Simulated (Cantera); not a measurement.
Cantera run:

```python
import numpy as np
import cantera as ct

gas_names = """
    O2 N2
""".split()
cond_names = """
    AL(L) ALN(s) AL2O3(a)
""".split()


# ... load() reads the species with a 1 bar reference pressure and builds the phases ...
species = {s.name: s for s in load("nasa_gas.yaml", gas_names) + load("nasa_condensed.yaml", cond_names)}
T = 1125
g = {n: (s.thermo.h(T) - T * s.thermo.s(T)) / (ct.gas_constant * T * np.log(10)) for n, s in species.items()}
valid = cond_names  # the entries whose range holds T


def stable(la, lb):
    # potentials (over RT ln 10) of the two non-metals from log10 p(O2) and log10 p(N2) in bar
    mu = {}
    mu["O"] = (g["O2"] + la) / 2
    mu["N"] = (g["N2"] + lb) / 2
    cost = {}
    for n in valid:
        c = species[n].composition
        cost[n] = (g[n] - sum(c.get(e, 0) * m for e, m in mu.items())) / c["Al"]
    return min(cost, key=cost.get)


results = []
for lb in [1, -0.8, -2.5, -4.3, -6.1, -7.8, -9.6, -11.4, -13.2, -14.9, -16.7, -18.5, -20.2, -22]:
    row = [stable(la, lb) for la in [-38, -36.3, -34.7, -33, -31.4, -29.7, -28.1, -26.4, -24.8, -23.1, -21.5, -19.8, -18.2, -16.5, -14.9, -13.2, -11.6, -9.9, -8.3, -6.6, -5, -3.3, -1.7, 0]]
    results.append(row)
    print(f"{lb:6.1f}  " + " ".join(f"{valid.index(n):x}" for n in row))
print("key: " + ", ".join(f"{i:x} {n}" for i, n in enumerate(valid)))
```

Output:

```
   1.0  1 1 1 1 1 1 1 2 2 2 2 2 2 2 2 2 2 2 2 2 2 2 2 2
  -0.8  1 1 1 1 1 1 2 2 2 2 2 2 2 2 2 2 2 2 2 2 2 2 2 2
  -2.5  1 1 1 1 1 2 2 2 2 2 2 2 2 2 2 2 2 2 2 2 2 2 2 2
  -4.3  1 1 1 1 2 2 2 2 2 2 2 2 2 2 2 2 2 2 2 2 2 2 2 2
  -6.1  1 1 1 1 2 2 2 2 2 2 2 2 2 2 2 2 2 2 2 2 2 2 2 2
  -7.8  1 1 1 2 2 2 2 2 2 2 2 2 2 2 2 2 2 2 2 2 2 2 2 2
  -9.6  1 1 2 2 2 2 2 2 2 2 2 2 2 2 2 2 2 2 2 2 2 2 2 2
 -11.4  1 1 2 2 2 2 2 2 2 2 2 2 2 2 2 2 2 2 2 2 2 2 2 2
 -13.2  1 2 2 2 2 2 2 2 2 2 2 2 2 2 2 2 2 2 2 2 2 2 2 2
 -14.9  2 2 2 2 2 2 2 2 2 2 2 2 2 2 2 2 2 2 2 2 2 2 2 2
 -16.7  2 2 2 2 2 2 2 2 2 2 2 2 2 2 2 2 2 2 2 2 2 2 2 2
 -18.5  2 2 2 2 2 2 2 2 2 2 2 2 2 2 2 2 2 2 2 2 2 2 2 2
 -20.2  2 2 2 2 2 2 2 2 2 2 2 2 2 2 2 2 2 2 2 2 2 2 2 2
 -22.0  2 2 2 2 2 2 2 2 2 2 2 2 2 2 2 2 2 2 2 2 2 2 2 2
key: 0 AL(L), 1 ALN(s), 2 AL2O3(a)
```

Standard-state values (1 bar) from the NASA 1993 polynomials, evaluated with Cantera.
